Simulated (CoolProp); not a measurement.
A single-stage vapour-compression cycle with the fluid: evaporating at 289.15 K (dew point), condensing at 348.15 K (bubble point), superheat 5 K, subcooling 2 K, compressor efficiency 0.6, no pressure losses. The same conditions are run with several fluids, on thermodynamics alone (safety and materials aside).

Model: reference Helmholtz-energy equation of state of each fluid (n-perfluoropentane: Gao 2022; acetone: Lemmon 2006; n-butane: Bücker 2006; tetrahydrofuran: Fiedler 2023; R1233zd(E): Akasaka 2022; isobutene: Lemmon 2005), in CoolProp.

```json
[
 {"fluid": "n-perfluoropentane", "cooling COP": "1.53", "pressure ratio": "6.91", "discharge temperature (K)": "348.1", "refrigerating effect (kJ/kg)": "36.4", "volumetric capacity (kJ/m³)": "269"},
 {"fluid": "acetone", "cooling COP": "2.51", "pressure ratio": "9.04", "discharge temperature (K)": "413.6", "refrigerating effect (kJ/kg)": "425", "volumetric capacity (kJ/m³)": "211"},
 {"fluid": "n-butane", "cooling COP": "2.16", "pressure ratio": "4.98", "discharge temperature (K)": "363.4", "refrigerating effect (kJ/kg)": "232", "volumetric capacity (kJ/m³)": "1070"},
 {"fluid": "tetrahydrofuran", "cooling COP": "2.53", "pressure ratio": "9.38", "discharge temperature (K)": "405.9", "refrigerating effect (kJ/kg)": "355", "volumetric capacity (kJ/m³)": "151"},
 {"fluid": "R1233zd(E)", "cooling COP": "2.26", "pressure ratio": "6.23", "discharge temperature (K)": "370.6", "refrigerating effect (kJ/kg)": "129", "volumetric capacity (kJ/m³)": "667"},
 {"fluid": "isobutene", "cooling COP": "2.17", "pressure ratio": "4.78", "discharge temperature (K)": "368.5", "refrigerating effect (kJ/kg)": "234", "volumetric capacity (kJ/m³)": "1330"}
]
```

The compression ends wet for: n-perfluoropentane.
